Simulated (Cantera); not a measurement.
What does this Cantera script print?

```python
import numpy as np
import cantera as ct

gas = ct.Solution("gri30.yaml")
gas.TPX = 1275, 160000, {'C2H6': 0.0031, 'O2': 0.036, 'N2': 1}
reactor = ct.IdealGasConstPressureReactor(gas, energy="off", clone=False)
net = ct.ReactorNet([reactor])
net.rtol, net.atol = 1e-08, 1e-18
show = ['C2H6', 'O2', 'H', 'N2O', 'O', 'NO']
times = np.geomspace(0.0002, 50, 12)

steps = ct.SolutionArray(gas, extra=["t"])
rows = []
print(f"{'t/s':>10s}{'T/K':>9s}{'P/Pa':>11s}" + "".join(f"{s:>11s}" for s in show))
for t in times:
    while net.time < t:
        t_next = net.step()
        steps.append(gas.state, t=t_next)
    rows.append([np.interp(t, steps.t, y) for y in (steps.T, steps.P, *steps(*show).X.T)])
    print(f"{t:10.3e}{rows[-1][0]:9.1f}{rows[-1][1]:11.4g}" + "".join(f"{x:11.3e}" for x in rows[-1][2:]))
rate = np.gradient(steps.T, steps.t)
print("integrator steps:", len(steps.t))
if steps.T.max() > steps.T[0] + 200:
    print(f"time of steepest temperature rise: {steps.t[rate.argmax()]:.4e} s")
gas.TPX = 1275, 160000, {'C2H6': 0.0031, 'O2': 0.036, 'N2': 1}
gas.equilibrate("TP")
print(f"equilibrium (TP): T = {gas.T:.1f} K  " + "  ".join(f"{s} {gas[s].X[0]:.3e}" for s in show))
```

Result:

```
       t/s      T/K       P/Pa       C2H6         O2          H        N2O          O         NO
 2.000e-04   1275.0    1.6e+05  2.912e-03  3.461e-02  2.438e-06  8.813e-11  7.866e-07  1.592e-13
 6.191e-04   1275.0    1.6e+05  1.917e-04  3.100e-02  5.788e-05  6.513e-09  2.728e-05  1.934e-09
 1.916e-03   1275.0    1.6e+05  1.998e-19  2.531e-02  2.443e-05  3.643e-07  1.328e-04  1.177e-07
 5.932e-03   1275.0    1.6e+05  2.371e-20  2.450e-02  3.971e-06  6.660e-07  3.687e-05  1.477e-07
 1.836e-02   1275.0    1.6e+05  1.961e-30  2.422e-02  2.938e-07  8.469e-07  6.019e-06  1.625e-07
 5.684e-02   1275.0    1.6e+05 -3.010e-29  2.417e-02  1.311e-08  8.754e-07  7.399e-07  1.699e-07
 1.759e-01   1275.0    1.6e+05  1.648e-30  2.417e-02  6.101e-10  7.369e-07  1.022e-07  1.746e-07
 5.446e-01   1275.0    1.6e+05  3.240e-28  2.417e-02  7.177e-11  3.931e-07  2.626e-08  1.765e-07
 1.686e+00   1275.0    1.6e+05 -5.261e-29  2.417e-02  3.343e-11  6.237e-08  1.523e-08  1.770e-07
 5.218e+00   1275.0    1.6e+05  3.290e-36  2.417e-02  2.949e-11  1.194e-08  1.382e-08  1.771e-07
 1.615e+01   1275.0    1.6e+05  3.012e-42  2.417e-02  2.948e-11  1.184e-08  1.381e-08  1.773e-07
 5.000e+01   1275.0    1.6e+05  2.542e-42  2.417e-02  2.948e-11  1.184e-08  1.381e-08  1.780e-07
integrator steps: 2260
equilibrium (TP): T = 1275.0 K  C2H6 8.824e-67  O2 2.410e-02  H 2.950e-11  N2O 1.183e-08  O 1.380e-08  NO 1.261e-04
```

Cantera simulation using GRI-Mech 3.0 (53 species, 325 reactions); the numbers are that mechanism's predictions, not measurements.
